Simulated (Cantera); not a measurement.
Standard-state values (1 bar) from the NASA 1993 polynomials, evaluated with Cantera. Values are per mole of reaction as written; species without (g) are pure solids or liquids, kept so even where they would boil at 1 bar. VN, VO: taken at fixed stoichiometry.

**Question.** Between 1273 and 2023 K, where is each reaction favourable under standard conditions?
- 3 NO(g) + VN = VO + 2 N₂O(g)

**Answer.** 
- 3 NO(g) + VN = VO + 2 N₂O(g): ΔG° is -88 kJ at 1273 K and 43 kJ at 2023 K; it changes sign between 1723 and 1798 K. ΔH° is -299 kJ and ΔS° -169 J/K at 2023 K.
